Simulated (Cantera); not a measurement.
Standard-state values (1 bar) from the NASA 1993 polynomials, evaluated with Cantera. Values are per mole of reaction as written; species without (g) are pure solids or liquids, kept so even where they would boil at 1 bar. NbO: taken at fixed stoichiometry.

Question: Between 523 and 2023 K, where is each reaction favourable under standard conditions?
- 2 NbO + O2(g) = 2 NbO2(g)
- Nb + 2 NO(g) = N2(g) + NbO2(g)
- N(g) + Nb2O5 = NO(g) + 2 NbO2(g)

Answer: 
- 2 NbO + O2(g) = 2 NbO2(g): ΔG° is 311 kJ at 523 K and -11 kJ at 2023 K; it changes sign between 1873 and 2023 K. ΔH° is 387 kJ and ΔS° 197 J/K at 2023 K.
- Nb + 2 NO(g) = N2(g) + NbO2(g): ΔG° is -385 kJ at 523 K and -379 kJ at 2023 K; it stays negative (K > 1). ΔH° is -398 kJ and ΔS° -10 J/K at 2023 K.
- N(g) + Nb2O5 = NO(g) + 2 NbO2(g): ΔG° is 877 kJ at 523 K and 288 kJ at 2023 K; it stays positive (K < 1). ΔH° is 914 kJ and ΔS° 310 J/K at 2023 K.
